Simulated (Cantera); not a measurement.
A freely propagating, adiabatic, planar premixed flame of C₂H₄ : O₂ : N₂ = 1 : 3 : 8.7 (molar parts), unburnt at 473 K and 240000 Pa; mixture-averaged transport, grid criteria slope 0.08 and curve 0.16, no radiation.

Model: GRI-Mech 3.0 (53 species, 325 reactions), integrated in Cantera. GRI-Mech 3.0 was tuned for natural gas; its chemistry of ethylene as a main component is partial and can be far from experiment. Burning velocities carry a grid error of a few per cent, more on coarse grids.

How do the results move with these cheaper or finer settings: unity-Lewis-number transport; multicomponent transport; multicomponent+Soret transport; grid criteria slope 0.5, curve 1; grid criteria slope 0.25, curve 0.5; grid criteria slope 0.03, curve 0.06?


```
setting                               laminar burning velocity  thermal thickness  peak x(H)  peak x(H₂O₂)  grid points
------------------------------------  ------------------------  -----------------  ---------  ------------  -----------
as above                                              211 cm/s          0.0847 mm     0.0131      0.000178          170
unity-Lewis-number transport                          156 cm/s          0.0912 mm     0.0144      0.000175          163
multicomponent transport                              211 cm/s          0.0858 mm     0.0131      0.000180          170
multicomponent+Soret transport                        208 cm/s          0.0855 mm     0.0132      0.000190          171
grid criteria slope 0.5, curve 1                      220 cm/s          0.0963 mm     0.0133      0.000199           44
grid criteria slope 0.25, curve 0.5                   216 cm/s          0.0898 mm     0.0133      0.000189           64
grid criteria slope 0.03, curve 0.06                  209 cm/s          0.0835 mm     0.0129      0.000173          371
```
The base run took roughly 11 core-seconds.
Unity Lewis numbers drop preferential diffusion, which matters most where H2 and H carry the flame; Soret adds thermal diffusion.
